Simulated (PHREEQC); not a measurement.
## Acid mine or pickling water: speciation

Model water analysis in mmol/kgw, 25 °C, pH 3.21: Na 64.1; K 3.15; Ca 1.49; Mg 8.55; Cl 6.77; S(6) 40.7; Si 0.735.

Valence states are taken as typed.

All values are PHREEQC results (Pitzer model, pitzer.dat), not measurements.

Task: Give the saturation index SI = log(IAP/K) of Mirabilite (Na2SO4:10H2O), Sylvite (KCl), Hexahydrite (MgSO4:6H2O), Glauberite (Na2Ca(SO4)2), Epsomite (MgSO4:7H2O), before anything precipitates. Which could form?

Result: Mirabilite -3.36; Sylvite -5.83; Hexahydrite -3.07; Glauberite -4.72; Epsomite -2.79. All of them are undersaturated. (pH 3.21.)
